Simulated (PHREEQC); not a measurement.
0.3 g of hydrous ferric oxide (600 m²/g; 0.2 weak and 0.005 strong sites per Fe, Dzombak-Morel constants, diffuse double layer) in 1 kg of water with 0.01 mol/kgw of an inert sodium salt and 0.13 mmol/kgw NaF, at 25 °C; the pH is set by adding NaOH or the inert anion's acid. Oxygen alone is held at its pressure in air (log pO2 = -0.68). No CO2 enters from the air. Precipitation was switched off in this run.

Base run: PHREEQC, ion-association model, wateq4f.dat. Each further column changes one thing. The table gives surface charge σ (C/m²).

```json
[
 {"pH": "4", "base": "0.180", "background salt from 0.01 to 0.001 mol/kgw": "0.098", "oxide from 0.3 to 1.5 g/kgw": "0.213", "0.00048 mol/kgw CdCl2 added": "0.186"},
 {"pH": "4.67", "base": "0.118", "background salt from 0.01 to 0.001 mol/kgw": "0.055", "oxide from 0.3 to 1.5 g/kgw": "0.140", "0.00048 mol/kgw CdCl2 added": "0.123"},
 {"pH": "5.33", "base": "0.073", "background salt from 0.01 to 0.001 mol/kgw": "0.030", "oxide from 0.3 to 1.5 g/kgw": "0.085", "0.00048 mol/kgw CdCl2 added": "0.077"},
 {"pH": "6", "base": "0.042", "background salt from 0.01 to 0.001 mol/kgw": "0.016", "oxide from 0.3 to 1.5 g/kgw": "0.048", "0.00048 mol/kgw CdCl2 added": "0.046"},
 {"pH": "6.67", "base": "0.023", "background salt from 0.01 to 0.001 mol/kgw": "0.008", "oxide from 0.3 to 1.5 g/kgw": "0.024", "0.00048 mol/kgw CdCl2 added": "0.028"},
 {"pH": "7.33", "base": "0.011", "background salt from 0.01 to 0.001 mol/kgw": "0.004", "oxide from 0.3 to 1.5 g/kgw": "0.011", "0.00048 mol/kgw CdCl2 added": "0.021"},
 {"pH": "8.67", "base": "-0.008", "background salt from 0.01 to 0.001 mol/kgw": "-0.003", "oxide from 0.3 to 1.5 g/kgw": "-0.008", "0.00048 mol/kgw CdCl2 added": "0.017"},
 {"pH": "9.33", "base": "-0.020", "background salt from 0.01 to 0.001 mol/kgw": "-0.007", "oxide from 0.3 to 1.5 g/kgw": "-0.020", "0.00048 mol/kgw CdCl2 added": "0.016"},
 {"pH": "10", "base": "-0.041", "background salt from 0.01 to 0.001 mol/kgw": "-0.016", "oxide from 0.3 to 1.5 g/kgw": "-0.041", "0.00048 mol/kgw CdCl2 added": "0.013"},
 {"pH": "10.67", "base": "-0.075", "background salt from 0.01 to 0.001 mol/kgw": "-0.037", "oxide from 0.3 to 1.5 g/kgw": "-0.076", "0.00048 mol/kgw CdCl2 added": "0.007"},
 {"pH": "11.33", "base": "-0.132", "background salt from 0.01 to 0.001 mol/kgw": "-0.087", "oxide from 0.3 to 1.5 g/kgw": "-0.133", "0.00048 mol/kgw CdCl2 added": "-0.002"},
 {"pH": "12", "base": "-0.229", "background salt from 0.01 to 0.001 mol/kgw": "-0.201", "oxide from 0.3 to 1.5 g/kgw": "-0.231", "0.00048 mol/kgw CdCl2 added": "-0.017"}
]
```

 In at least one series the solution becomes supersaturated in solids that the run did not let form, among them Cd(OH)2.
